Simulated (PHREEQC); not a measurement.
PHREEQC input (ion-association model, phreeqc.dat):

```
SOLUTION 1
  temp 48
  units mol/kgw
  pH 7 charge
  F 0.6776
  N(-3) 0.1438
  Si 0.07
  Cl 0.0011
END
```

Output (species under 1e-12 mol/kgw left out):

```
Initial solution 1.

-----------------------------Solution composition------------------------------

	Elements           Molality       Moles

	Cl                1.100e-03   1.100e-03
	F                 6.776e-01   6.776e-01
	N(-3)             1.438e-01   1.438e-01
	Si                7.000e-02   7.000e-02

----------------------------Description of solution----------------------------

                                       pH  =   1.846      Charge balance
                                       pe  =   4.000
    Specific Conductance (µS/cm,  48°C)  = 21449
                        Density (g/cm³)  =   0.99747
                               Volume (L)  =   1.02031
                        Activity of water  =   0.992
                 Ionic strength (mol/kgw)  =   2.319e-01
                       Mass of water (kg)  =   1.000e+00
                 Total alkalinity (eq/kg)  =  -5.349e-01
                       Temperature (°C)  =  48.00
                  Electrical balance (eq)  =  -6.587e-12
 Percent error, 100*(Cat-|An|)/(Cat+|An|)  =  -0.00
                               Iterations  =  13
                                  Total H  = 1.118425e+02
                                  Total O  = 5.550622e+01

----------------------------Distribution of species----------------------------

                                               Log       Log       Log    mole V
   Species          Molality    Activity  Molality  Activity     Gamma  cm³/mol

   H+              1.814e-02   1.424e-02    -1.741    -1.846    -0.105      0.00
   OH-             4.935e-12   3.380e-12   -11.307   -11.471    -0.164     -3.00
   H2O             5.551e+01   9.918e-01     1.744    -0.004     0.000     18.22
Cl            1.100e-03
   Cl-             1.100e-03   7.641e-04    -2.959    -3.117    -0.158     18.76
F             6.776e-01
   HF              2.265e-01   2.389e-01    -0.645    -0.622     0.023     13.28
   SiF6-2          7.000e-02   1.885e-02    -1.155    -1.725    -0.570     45.22
   F-              1.060e-02   7.260e-03    -1.975    -2.139    -0.164     -0.94
   HF2-            1.024e-02   7.487e-03    -1.990    -2.126    -0.136     23.13
N(-3)         1.438e-01
   NH4+            1.438e-01   9.432e-02    -0.842    -1.025    -0.183     18.63
   NH3             1.609e-08   1.698e-08    -7.793    -7.770     0.023     24.87
Si            7.000e-02
   SiF6-2          7.000e-02   1.885e-02    -1.155    -1.725    -0.570     45.22
   H4SiO4          1.354e-11   1.428e-11   -10.868   -10.845     0.023     50.60

------------------------------Saturation indices-------------------------------

  Phase               SI** log IAP   log K(321 K,   1 atm)

  Chalcedony       -7.53    -10.84   -3.30  SiO2
  H2(g)           -11.80    -14.94   -3.14  H2
  H2O(g)           -0.96     -0.00    0.96  H2O
  NH3(g)           -9.13     -7.77    1.36  NH3
  O2(g)           -52.60    -55.63   -3.02  O2
  Quartz           -7.17    -10.84   -3.67  SiO2
  SiO2(a)          -8.30    -10.84   -2.54  SiO2

**For a gas, SI = log10(fugacity). Fugacity = pressure * phi / 1 atm.
  For ideal gases, phi = 1.
```

Precipitation was switched off in this run. Complexes and solids missing from the database can't appear. Away from 25 °C the constants follow the database's enthalpies or fits; those with neither stay at their 25 °C values. SiF6-2 is the database's only silicon fluoride. Rows of some solids may be left out of the saturation table. The pe isn't typed and stays at its default of 4, so the indices of metals, sulfur and redox gases mean little. The printed conductance leaves out ions that have no diffusion coefficient in the database. Solids whose constants lack an enthalpy keep their 25 °C log K in the table.
